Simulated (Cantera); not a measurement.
Source: NASA polynomial tables (part measured, part estimated), evaluated in Cantera. Values are per mole of reaction as written; species without (g) are pure solids or liquids, kept so even where they would boil at 1 bar.

Question: Between 350 and 550 K, where is each reaction favourable under standard conditions?
- 2 HCl(g) + TiCl2 ⇌ H2(g) + TiCl4

Answer: 
- 2 HCl(g) + TiCl2 ⇌ H2(g) + TiCl4: ΔG° is -77 kJ at 350 K and -65 kJ at 550 K; it stays negative (K > 1). ΔH° is -93 kJ and ΔS° -51 J/K at 550 K.
